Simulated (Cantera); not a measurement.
Input (Python, Cantera) and output of one run.

```python
import numpy as np
import cantera as ct

gas_names = """
    CL TiCL3
""".split()
cond_names = """
    Ti(a) Ti(b) Ti(L) TiCL2(s) TiCL4(L)
""".split()


# ... load() reads the species with a 1 bar reference pressure and builds the phases ...
species = {s.name: s for s in load("nasa_gas.yaml", gas_names) + load("nasa_condensed.yaml", cond_names)}
# Each term lists the table entries of one substance; the one whose range holds T is used.
reactions = {
    'Ti + 3 Cl(g) = TiCl3(g)':
        [(-1, ['Ti(a)', 'Ti(b)', 'Ti(L)']), (-3, ['CL']), (1, ['TiCL3'])],
    'TiCl2 + TiCl4 = 2 TiCl3(g)':
        [(-1, ['TiCL2(s)']), (-1, ['TiCL4(L)']), (2, ['TiCL3'])],
}


def pick(names, T):
    return next(species[n] for n in names if species[n].thermo.min_temp <= T <= species[n].thermo.max_temp)


results = []
for label, terms in reactions.items():
    print(label)
    print("     T/K   dH/kJ  dS/(J/K)   dG/kJ   log10 K")
    for T in [423, 448, 473, 498, 523, 548]:
        used = [(nu, pick(names, T)) for nu, names in terms]
        dH = sum(nu * s.thermo.h(T) for nu, s in used) / 1e6
        dS = sum(nu * s.thermo.s(T) for nu, s in used) / 1e3
        dG = dH - T * dS / 1e3
        logK = -dG * 1e6 / (ct.gas_constant * T * np.log(10))
        results.append((label, T, dH, dS, dG, logK, [s.name for _, s in used]))
        print(f"{T:8g} {dH:8.1f} {dS:8.1f} {dG:8.1f} {logK:8.2f}")
```

Result:

```
Ti + 3 Cl(g) = TiCl3(g)
     T/K   dH/kJ  dS/(J/K)   dG/kJ   log10 K
     423   -905.3   -215.1   -814.3   100.55
     448   -905.6   -216.0   -808.9    94.31
     473   -906.0   -216.7   -803.5    88.73
     498   -906.3   -217.5   -798.0    83.70
     523   -906.7   -218.1   -792.6    79.16
     548   -907.0   -218.8   -787.1    75.03
TiCl2 + TiCl4 = 2 TiCl3(g)
     T/K   dH/kJ  dS/(J/K)   dG/kJ   log10 K
     423    232.9    271.2    118.2   -14.59
     448    231.4    267.7    111.5   -12.99
     473    229.9    264.4    104.8   -11.57
     498    228.4    261.3     98.2   -10.30
     523    226.9    258.4     91.7    -9.16
     548    225.4    255.6     85.3    -8.13
```

Source: NASA polynomial tables (part measured, part estimated), evaluated in Cantera. Condensed species are held in their standard states even where they would react or evaporate.
